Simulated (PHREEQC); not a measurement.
Synthetic water in mg/L, 25 °C, pH 6.62, pe -1.5: Na 0.0499; K 0.0039; Ca 0.0245; Mg 0.00066; Cl 0.00595; S(6) as SO4 0.119; Alkalinity as HCO3 0.0506; B 0.000186; Ba 0.00014; Br 0.000156; Sr 0.000408; Mn(2) 0.00109.

Valence states are taken as typed.

All values are PHREEQC results (ion-association model, wateq4f.dat), not measurements.

| quantity | before | after |
|---|---|---|
| HCO3- (mol/kgw) | 1.03e-6 | 5.66e-7 |
| CO2 (mol/kgw) | 5.53e-7 | 2.69e-7 |
| CO3-2 (mol/kgw) | 2.03e-10 | 1.75e-10 |
| CaSO4 (mol/kgw) | 1.48e-10 | 2.05e-10 |
| H2BO3- (mol/kgw) | 4.13e-11 | 7.84e-11 |
| HSO4- (mol/kgw) | 2.86e-11 | 7.71e-11 |
| SI of Barite (BaSO4) | -4.94 | -5.33 |
| SI of Rhodochrosite (MnCO3) | -6.28 | -6.22 |

Task: What was changed between the two runs?
(A) pH from 6.62 to 6.32 at the same alkalinity
(B) temperature from 25 to 65 °C at the same typed pH
(C) Mn(2) from 0.00109 to 0.00327 mg/L
(D) Ca from 0.0245 to 0.0735 mg/L
(E) all concentrations times 4 at the same typed pH

Result: B, temperature from 25 to 65 °C at the same typed pH

Precipitation was switched off in this run. Away from 25 °C the constants follow the database's enthalpies or fits; those with neither stay at their 25 °C values.
